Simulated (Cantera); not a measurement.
Cantera run:

```python
import numpy as np
import cantera as ct

gas_names = """
    C CH CH2 CH3 CH2OH CH3O CH4 CH3OH CN CO CO2 COOH C2 C2H CHCO,ketyl C2H2,acetylene C2H2,vinylidene
    CH2CO,ketene C2H3,vinyl CH3CN CH3CO,acetyl C2H4 C2H4O,ethylen CH3CHO,ethanal CH3COOH (HCOOH)2 C2H5
    C2H6 CH3OCH3 C2H5OH CCN CNC C2N2 C2O C3 C3H3,propargyl C3H4,allene C3H4,propyne C3H4,cyclo-
    C3H5,allyl C3H6,propylene C3H6,cyclo- C3H6O C3H7,n-propyl C3H7,i-propyl C3H8 C3H8O,1propanol
    C3H8O,2propanol C3O2 C4 C4H2 C4H4,1,3-cyclo- C4H6,butadiene C4H6,2-butyne C4H6,cyclo- C4H8,1-butene
    C4H8,cis2-buten C4H8,tr2-butene C4H8,isobutene C4H8,cyclo- (CH3COOH)2 C4H9,n-butyl C4H9,i-butyl
    C4H9,s-butyl C4H9,t-butyl C4H10,isobutane C4H10,n-butane C4N2 C5 C5H6,1,3cyclo- C5H8,cyclo-
    C5H10,1-pentene C5H10,cyclo- C5H11,pentyl C5H11,t-pentyl C5H12,n-pentane C5H12,i-pentane
    CH3C(CH3)2CH3 C6H2 C6H5,phenyl C6H5O,phenoxy C6H6 C6H5OH,phenol C6H10,cyclo- C6H12,1-hexene
    C6H12,cyclo- C6H13,n-hexyl C7H7,benzyl C7H8 C7H8O,cresol C7H14,1-heptene C7H15,n-heptyl
    C7H16,n-heptane C8H8,styrene C8H10,ethylbenz C8H16,1-octene C8H17,n-octyl C8H18,isooctane
    C8H18,n-octane C9H19,n-nonyl C10H8,naphthale C10H21,n-decyl C12H9,o-bipheny C12H10,bipheny H HCN HCO
    HCCN HNC HNCO HNO HNO2 HNO3 HO2 H2 HCHO,formaldehy HCOOH H2O H2O2 N NCO NH NH2 NH3 NH2OH NO NO2 NO3
    N2 N2H2 N2H4 N2O O OH O2 O3 Pb PbO Pb2
""".split()
cond_names = """
    C(gr) C6H6(L) C7H8(L) C8H18(L),n-octa H2O(s) H2O(L) Pb(cr) Pb(L) PbO(rd) PbO(yw) PbO(L) PbO2(s)
    Pb3O4(s)
""".split()


def load(file, names, dense=False):
    # The tables refer to 1 bar. Condensed volumes are neglected.
    table = {s.name: s for s in ct.Species.list_from_file(file)}
    out = []
    for n in names:
        d = dict(table[n].input_data)
        d["thermo"] = dict(d["thermo"], **{"reference-pressure": 1e5})
        if dense:
            d["equation-of-state"] = {"model": "constant-volume", "density": "1e6 g/cm^3"}
        out.append(ct.Species.from_dict(d))
    return out


gas = ct.Solution(thermo="ideal-gas", species=load("nasa_gas.yaml", gas_names))
cond = {s.name: ct.Solution(thermo="fixed-stoichiometry", species=[s], name=s.name)
        for s in load("nasa_condensed.yaml", cond_names, dense=True)}
atoms = {
    'Pb': {'Pb': 1},
    'NH3': {'N': 1, 'H': 3},
    'CO': {'C': 1, 'O': 1},
}
top_T = {'C(gr)': 4500, 'Pb3O4(s)': 820}  # K; cautious upper limits of use, not melting points


def equilibrate(T, P, feed):
    n = {}
    for name, mol in feed.items():
        for a, k in atoms[name].items():
            n[a] = n.get(a, 0.0) + k * mol
    gas.TPX = T, P, n
    mass = sum(n.values()) * gas.mean_molecular_weight
    gas.equilibrate("TP")
    valid = [c for c in cond.values() if c.min_temp <= T <= top_T.get(c.name, c.max_temp)]
    mix = ct.Mixture([(gas, mass / gas.mean_molecular_weight)] + [(c, 0.0) for c in valid])
    mix.T, mix.P = T, P
    mix.equilibrate("TP", solver="vcs", rtol=1e-11, max_steps=5000)
    return mix


results = []
feed = {'Pb': 1, 'NH3': 0.33, 'CO': 0.54}  # mol
P = 1000  # Pa
for T in [700, 800, 900, 1000, 1100, 1200, 1300, 1400, 1500, 1600]:
    mix = equilibrate(T, P, feed)
    results.append((T, P, feed, dict(zip(mix.species_names, mix.species_moles))))

top = {s: max(r[3][s] / sum(r[3][g] for g in gas_names) for r in results) for s in gas_names}
cols = sorted((s for s in top if top[s] > 1e-06), key=lambda s: -top[s])[:7]
seen = [c for c in cond_names if any(r[3].get(c, 0) > 1e-12 for r in results)]
print("log10 of partial pressures in bar; condensed amounts in mol")
print(f"{'T/K':>10s}" + "".join(f"{s[:9]:>10s}" for s in cols + seen))
for T, P, feed, n in results:
    ng = sum(n[g] for g in gas_names)
    print(f"{T:10.4g}" + "".join(f"{np.log10(max(n[s] / ng * P / 1e5, 1e-99)):10.3f}" for s in cols)
          + "".join(f"{n.get(c, 0):10.4g}" for c in seen))
```

Result:

```
log10 of partial pressures in bar; condensed amounts in mol
       T/K        Pb        CO        H2       CO2        N2       H2O       CH4     C(gr)     Pb(L)
       700    -8.953    -3.147    -2.395    -2.689    -2.734    -2.910    -3.860    0.2808         1
       800    -7.212    -2.525    -2.369    -3.056    -2.812    -3.525    -4.610    0.1235         1
       900    -5.864    -2.365    -2.384    -3.983    -2.855    -4.363    -5.273   0.01679    0.9998
      1000    -4.791    -2.350    -2.386    -4.945    -2.862    -5.138    -5.791  0.002038    0.9981
      1100    -3.917    -2.352    -2.390    -5.759    -2.867    -5.791    -6.225 0.0003293    0.9853
      1200    -3.192    -2.376    -2.414    -6.475    -2.891    -6.375    -6.628 4.534e-05    0.9175
      1300    -2.581    -2.479    -2.517    -7.009    -2.994    -6.800    -7.374         0     0.573
      1400    -2.342    -2.610    -2.648    -7.316    -3.125    -7.017    -8.330         0         0
      1500    -2.342    -2.610    -2.648    -7.388    -3.125    -7.013    -8.896         0         0
      1600    -2.343    -2.610    -2.648    -7.447    -3.125    -7.008    -9.393         0         0
```

These are equilibrium values from Cantera (NASA tables, ideal gas, pure condensed phases), not measurements of a reactor.
